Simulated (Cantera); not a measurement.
Input (Python, Cantera):

```python
import numpy as np
import cantera as ct

gas = ct.Solution("gri30.yaml")
gas.TPX = 1750, 110000, {'C2H4': 1, 'O2': 3.3, 'N2': 17.5}
reactor = ct.IdealGasConstPressureReactor(gas, energy="on", clone=False)
net = ct.ReactorNet([reactor])
net.rtol, net.atol = 1e-08, 1e-16
show = ['C2H4', 'O2', 'OH', 'NO2', 'H2']
times = np.geomspace(6e-06, 10, 10)

steps = ct.SolutionArray(gas, extra=["t"])
rows = []
print(f"{'t/s':>10s}{'T/K':>9s}{'P/Pa':>11s}" + "".join(f"{s:>11s}" for s in show))
for t in times:
    while net.time < t:
        t_next = net.step()
        steps.append(gas.state, t=t_next)
    rows.append([np.interp(t, steps.t, y) for y in (steps.T, steps.P, *steps(*show).X.T)])
    print(f"{t:10.3e}{rows[-1][0]:9.1f}{rows[-1][1]:11.4g}" + "".join(f"{x:11.3e}" for x in rows[-1][2:]))
rate = np.gradient(steps.T, steps.t)
print("integrator steps:", len(steps.t))
if steps.T.max() > steps.T[0] + 200:
    print(f"time of steepest temperature rise: {steps.t[rate.argmax()]:.4e} s")
gas.TPX = 1750, 110000, {'C2H4': 1, 'O2': 3.3, 'N2': 17.5}
gas.equilibrate("HP")
print(f"equilibrium (HP): T = {gas.T:.1f} K  " + "  ".join(f"{s} {gas[s].X[0]:.3e}" for s in show))
```

Result:

```
       t/s      T/K       P/Pa       C2H4         O2         OH        NO2         H2
 6.000e-06   1749.5    1.1e+05  4.568e-02  1.513e-01  6.867e-06  7.400e-16  1.314e-04
 2.948e-05   2423.5    1.1e+05  2.882e-21  3.710e-02  1.703e-02  9.390e-09  1.174e-02
 1.448e-04   2594.4    1.1e+05  1.375e-24  3.285e-02  1.720e-02  1.106e-07  1.039e-02
 7.114e-04   2760.9    1.1e+05  2.019e-24  2.816e-02  1.533e-02  1.100e-06  7.834e-03
 3.495e-03   2758.1    1.1e+05  2.263e-24  2.526e-02  1.452e-02  2.797e-06  7.864e-03
 1.717e-02   2757.1    1.1e+05  2.288e-24  2.494e-02  1.444e-02  2.978e-06  7.880e-03
 8.434e-02   2757.1    1.1e+05  2.288e-24  2.494e-02  1.444e-02  2.978e-06  7.880e-03
 4.143e-01   2757.1    1.1e+05  2.288e-24  2.494e-02  1.444e-02  2.978e-06  7.880e-03
 2.036e+00   2757.1    1.1e+05  2.288e-24  2.494e-02  1.444e-02  2.978e-06  7.880e-03
 1.000e+01   2757.1    1.1e+05  2.288e-24  2.494e-02  1.444e-02  2.978e-06  7.880e-03
integrator steps: 1531
time of steepest temperature rise: 1.6895e-05 s
equilibrium (HP): T = 2757.1 K  C2H4 2.565e-24  O2 2.494e-02  OH 1.444e-02  NO2 2.978e-06  H2 7.880e-03
```

Cantera simulation using GRI-Mech 3.0 (53 species, 325 reactions); the numbers are that mechanism's predictions, not measurements. GRI-Mech 3.0 was tuned for natural gas; its chemistry of ethylene as a main component is partial and can be far from experiment.
